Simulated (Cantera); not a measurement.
Charge: 1 mol C2F6, 0.19 mol HCl, 0.46 mol H2, equilibrated at 2273.15 K and 48000 Pa.

Cantera equilibrium calculation (NASA polynomials, part measured and part estimated; ideal gas, pure solids and liquids). The feed counts by its element totals alone. The tables' values for C2F4 are old estimates; treat these amounts as uncertain. Gases not in the tables: C2F6 and larger saturated fluorocarbons. Equilibrium is a limit: real reactors are often held back by kinetics, nucleation or transport.

```csv
species,before,after
CF2,0.0750,0.379
HF,0.416,0.279
F,0.0155,0.214
CF4,0.413,0.0479
CF,0.000234,0.0158
CF3,0.00908,0.0165
Cl,0.0662,0.0471
C3,2.11e-8,6.58e-5
C,1.12e-8,1.37e-5
C2F2,2.79e-6,0.000116
CClF3,0.00132,5.02e-5
Cl2,0.000613,2.43e-5
H,4.31e-6,7.64e-5
"C(graphite), mol",0.679,0.170
```
Gas species are given as mole fractions.

**Question.** Name the change that produced these shifts.
A) temperature from 2273.15 K to 2800 K
B) HCl from 0.19 to 0.59 mol
C) pressure from 48000 Pa to 65.0 Pa
D) HCl from 0.19 to 0.38 mol

**Answer.** A, temperature from 2273.15 K to 2800 K
